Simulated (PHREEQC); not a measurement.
Cooling-tower water (model solution)

A made-up water analysis in mg/kgw, 80 °C, pH 6.39, pe 10.2:

| constituent | mg/kgw |
|---|---|
| Na | 660 |
| K | 853 |
| Ca | 99.3 |
| Mg | 14.5 |
| Cl | 999 |
| S(6) as SO4 | 596 |
| Alkalinity as HCO3 | 973 |
| B | 1.82 |
| N(5) as NO3 | 1.25 |
| Ni | 98.8 |
| Li | 0.0773 |
| Cd | 0.707 |

Valence states are taken as typed.

Model: ion-association model, wateq4f.dat, run in PHREEQC.

Give the saturation index SI = log(IAP/K) of Magnesite (MgCO3), Brucite (Mg(OH)2), Otavite (CdCO3), Halite (NaCl), before anything precipitates. Which could form?

Magnesite -0.82; Brucite -4.80; Otavite +0.33; Halite -4.99. Supersaturated: Otavite. (pH 6.39.)

Away from 25 °C the constants follow the database's enthalpies or fits; those with neither stay at their 25 °C values. The database's nickel carbonate constants are estimates that later reviews lower a good deal.

A positive SI says that a solid can form, not how fast.
